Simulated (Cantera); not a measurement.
A freely propagating, adiabatic, planar premixed flame of 4.59 % C₂H₆, 20.1 % O₂, 75.3 % N₂, equivalence ratio 0.80, unburnt at 575 K and 7500 Torr; unity-Lewis-number transport, grid criteria slope 0.08 and curve 0.16, no radiation.

Computed with Cantera and GRI-Mech 3.0 (53 species, 325 reactions). Unity Lewis numbers drop preferential diffusion, which matters most where H2 and H carry the flame. Burning velocities carry a grid error of a few per cent, more on coarse grids.

x: mole fraction of selected species; z is measured from the peak of heat release.

| z (mm) | T (K) | u (m/s) | x C₂H₆ | x O₂ | x C₂H₄ | x CH₄ | x CH₃ | x NO |
|---|---|---|---|---|---|---|---|---|
| -0.164 | 577 | 0.507 | 0.0458 | 0.201 | 1.06e-5 | 1.79e-6 | <1e-8 | <1e-8 |
| -0.109 | 584 | 0.513 | 0.0456 | 0.200 | 5.05e-5 | 8.52e-6 | <1e-8 | <1e-8 |
| -0.0818 | 605 | 0.532 | 0.0447 | 0.198 | 0.000167 | 2.82e-5 | <1e-8 | 3.39e-8 |
| -0.0545 | 702 | 0.620 | 0.0409 | 0.188 | 0.000723 | 0.000122 | ___ | 2.22e-7 |
| -0.0273 | 1082 | 0.968 | 0.0251 | 0.149 | 0.00295 | 0.000503 | ___ | 2.31e-6 |
| -0.0136 | 1446 | 1.31 | 0.0101 | 0.110 | 0.00423 | 0.000854 | ___ | 6.78e-6 |
| 0 | 1829 | 1.68 | 0.000476 | 0.0698 | 0.00142 | 0.000566 | ___ | 1.29e-5 |
| 0.0136 | 2006 | 1.84 | 7.34e-7 | 0.0525 | 4.20e-5 | 3.91e-5 | ___ | 1.91e-5 |
| 0.0273 | 2082 | 1.90 | <1e-8 | 0.0473 | 8.49e-7 | 1.61e-6 | ___ | 2.36e-5 |
| 0.0545 | 2158 | 1.95 | <1e-8 | 0.0432 | <1e-8 | <1e-8 | <1e-8 | 2.95e-5 |
| 0.109 | 2213 | 2.00 | <1e-8 | 0.0407 | <1e-8 | <1e-8 | <1e-8 | 3.63e-5 |
| 0.218 | 2238 | 2.01 | <1e-8 | 0.0397 | <1e-8 | <1e-8 | <1e-8 | 4.42e-5 |
| 0.436 | 2245 | 2.02 | <1e-8 | 0.0394 | <1e-8 | <1e-8 | <1e-8 | 5.59e-5 |

### Question
Some entries are withheld; supply them.

### Answer

- -0.0545, x CH₃: 1.36e-8
- -0.0273, x CH₃: 1.08e-5
- -0.0136, x CH₃: 0.000313
- 0, x CH₃: 0.000521
- 0.0136, x CH₃: 2.73e-5
- 0.0273, x CH₃: 1.24e-6
